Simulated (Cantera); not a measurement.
What does this Cantera script print?

```python
import numpy as np
import cantera as ct

gas_names = """
    C CCL CCL2 CCL3 CCL4 CH CHCL CHCL3 CH2 CH2CL2 CH3 CH3CL CH4 C2 C2CL2 C2CL4 C2CL6 C2H C2HCL
    C2H2,acetylene C2H2,vinylidene C2H3,vinyl C2H4 C2H5 C2H6 C3 C3H3,propargyl C3H4,allene C3H4,propyne
    C3H4,cyclo- C3H5,allyl C3H6,propylene C3H6,cyclo- C3H7,n-propyl C3H7,i-propyl C3H8 C4 C4H2
    C4H4,1,3-cyclo- C4H6,butadiene C4H6,2-butyne C4H6,cyclo- C4H8,1-butene C4H8,cis2-buten
    C4H8,tr2-butene C4H8,isobutene C4H8,cyclo- C4H9,n-butyl C4H9,i-butyl C4H9,s-butyl C4H9,t-butyl
    C4H10,isobutane C4H10,n-butane C5 C5H6,1,3cyclo- C5H8,cyclo- C5H10,1-pentene C5H10,cyclo-
    C5H11,pentyl C5H11,t-pentyl C5H12,n-pentane C5H12,i-pentane CH3C(CH3)2CH3 C6H2 C6H5,phenyl C6H6
    C6H10,cyclo- C6H12,1-hexene C6H12,cyclo- C6H13,n-hexyl C7H7,benzyl C7H8 C7H14,1-heptene
    C7H15,n-heptyl C7H16,n-heptane C8H8,styrene C8H10,ethylbenz C8H16,1-octene C8H17,n-octyl
    C8H18,isooctane C8H18,n-octane C9H19,n-nonyl C10H8,naphthale C10H21,n-decyl C12H9,o-bipheny
    C12H10,bipheny CL CL2 H HCL H2
""".split()
cond_names = """
    C(gr) C6H6(L) C7H8(L) C8H18(L),n-octa
""".split()


def load(file, names, dense=False):
    # The tables refer to 1 bar. Condensed volumes are neglected.
    table = {s.name: s for s in ct.Species.list_from_file(file)}
    out = []
    for n in names:
        d = dict(table[n].input_data)
        d["thermo"] = dict(d["thermo"], **{"reference-pressure": 1e5})
        if dense:
            d["equation-of-state"] = {"model": "constant-volume", "density": "1e6 g/cm^3"}
        out.append(ct.Species.from_dict(d))
    return out


gas = ct.Solution(thermo="ideal-gas", species=load("nasa_gas.yaml", gas_names))
cond = {s.name: ct.Solution(thermo="fixed-stoichiometry", species=[s], name=s.name)
        for s in load("nasa_condensed.yaml", cond_names, dense=True)}
atoms = {
    'CCl4': {'C': 1, 'CL': 4},
    'CH4': {'C': 1, 'H': 4},
}
top_T = {'C(gr)': 4500}  # K; cautious upper limits of use, not melting points


def equilibrate(T, P, feed):
    n = {}
    for name, mol in feed.items():
        for a, k in atoms[name].items():
            n[a] = n.get(a, 0.0) + k * mol
    gas.TPX = T, P, n
    mass = sum(n.values()) * gas.mean_molecular_weight
    gas.equilibrate("TP")
    valid = [c for c in cond.values() if c.min_temp <= T <= top_T.get(c.name, c.max_temp)]
    mix = ct.Mixture([(gas, mass / gas.mean_molecular_weight)] + [(c, 0.0) for c in valid])
    mix.T, mix.P = T, P
    mix.equilibrate("TP", solver="vcs", rtol=1e-11, max_steps=5000)
    return mix


results = []
feed = {'CCl4': 1, 'CH4': 0.19}  # mol
T = 1973.15  # K
P = 1.7  # Pa
mix = equilibrate(T, P, feed)
results.append((T, P, feed, dict(zip(mix.species_names, mix.species_moles))))
x = sorted(zip(gas.X, gas.species_names), reverse=True)
print(f"T = {T:g} K  P = {P:g} Pa  gas = {mix.phase_moles(0):.4g} mol")
print("   x: " + "  ".join(f"{s} {v:.3e}" for v, s in x if v > 1e-05))
print("   condensed (mol): " + ("  ".join(f"{mix.phase(i).name} {mix.phase_moles(i):.4g}"
      for i in range(1, mix.n_phases) if mix.phase_moles(i) > 1e-12) or "none"))
```

Result:

```
T = 1973.15 K  P = 1.7 Pa  gas = 4.076 mol
   x: CL 8.160e-01  HCL 1.653e-01  H 1.625e-02  H2 2.459e-03  CL2 2.560e-05
   condensed (mol): C(gr) 1.19
```

These are equilibrium values from Cantera (NASA tables, ideal gas, pure condensed phases), not measurements of a reactor.
